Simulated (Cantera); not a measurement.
Input (Python, Cantera) and output of one run.

```python
import numpy as np
import cantera as ct

gas_names = """
    H2 B2O2 H2O2 OH B2O3 H H2O HBO2
""".split()
cond_names = """
    B(b) B(L)
""".split()


# ... load() reads the species with a 1 bar reference pressure and builds the phases ...
species = {s.name: s for s in load("nasa_gas.yaml", gas_names) + load("nasa_condensed.yaml", cond_names)}
# Each term lists the table entries of one substance; the one whose range holds T is used.
reactions = {
    'H2(g) + B2O2(g) = 2 B + H2O2(g)':
        [(-1, ['H2']), (-1, ['B2O2']), (2, ['B(b)', 'B(L)']), (1, ['H2O2'])],
    '2 B + 3 OH(g) = B2O3(g) + 3 H(g)':
        [(-2, ['B(b)', 'B(L)']), (-3, ['OH']), (1, ['B2O3']), (3, ['H'])],
    '2 H2O(g) + B2O2(g) = H2(g) + 2 HBO2(g)':
        [(-2, ['H2O']), (-1, ['B2O2']), (1, ['H2']), (2, ['HBO2'])],
}


def pick(names, T):
    return next(species[n] for n in names if species[n].thermo.min_temp <= T <= species[n].thermo.max_temp)


results = []
for label, terms in reactions.items():
    print(label)
    print("     T/K   dH/kJ  dS/(J/K)   dG/kJ   log10 K")
    for T in [725, 925, 1125, 1325, 1525, 1725, 1925, 2125, 2325, 2525, 2725]:
        used = [(nu, pick(names, T)) for nu, names in terms]
        dH = sum(nu * s.thermo.h(T) for nu, s in used) / 1e6
        dS = sum(nu * s.thermo.s(T) for nu, s in used) / 1e3
        dG = dH - T * dS / 1e3
        logK = -dG * 1e6 / (ct.gas_constant * T * np.log(10))
        results.append((label, T, dH, dS, dG, logK, [s.name for _, s in used]))
        print(f"{T:8g} {dH:8.1f} {dS:8.1f} {dG:8.1f} {logK:8.2f}")
```

It prints:

```
H2(g) + B2O2(g) = 2 B + H2O2(g)
     T/K   dH/kJ  dS/(J/K)   dG/kJ   log10 K
     725    315.9   -136.5    414.9   -29.89
     925    316.2   -136.2    442.1   -24.97
    1125    317.1   -135.3    469.3   -21.79
    1325    318.5   -134.1    496.2   -19.56
    1525    320.4   -132.8    522.9   -17.91
    1725    322.6   -131.5    549.3   -16.63
    1925    325.1   -130.1    575.5   -15.62
    2125    328.0   -128.6    601.4   -14.78
    2325    331.2   -127.2    627.0   -14.09
    2525    435.4    -82.9    644.8   -13.34
    2725    439.2    -81.5    661.2   -12.67
2 B + 3 OH(g) = B2O3(g) + 3 H(g)
     T/K   dH/kJ  dS/(J/K)   dG/kJ   log10 K
     725   -292.8     80.2   -350.9    25.28
     925   -289.3     84.4   -367.4    20.74
    1125   -286.2     87.5   -384.6    17.86
    1325   -283.5     89.6   -402.3    15.86
    1525   -281.4     91.1   -420.4    14.40
    1725   -279.7     92.2   -438.7    13.28
    1925   -278.6     92.8   -457.2    12.41
    2125   -277.9     93.1   -475.8    11.70
    2325   -277.7     93.2   -494.4    11.11
    2525   -378.6     50.3   -505.6    10.46
    2725   -379.5     50.0   -515.6     9.88
2 H2O(g) + B2O2(g) = H2(g) + 2 HBO2(g)
     T/K   dH/kJ  dS/(J/K)   dG/kJ   log10 K
     725   -183.3    -14.4   -172.8    12.45
     925   -182.9    -13.9   -170.0     9.60
    1125   -182.3    -13.4   -167.2     7.77
    1325   -181.9    -13.0   -164.6     6.49
    1525   -181.5    -12.8   -162.0     5.55
    1725   -181.2    -12.6   -159.5     4.83
    1925   -181.1    -12.5   -157.0     4.26
    2125   -181.1    -12.5   -154.5     3.80
    2325   -181.2    -12.6   -152.0     3.41
    2525   -181.5    -12.7   -149.5     3.09
    2725   -181.8    -12.8   -146.9     2.82
```

Standard-state values (1 bar) from the NASA 1993 polynomials, evaluated with Cantera. Condensed species are held in their standard states even where they would react or evaporate.
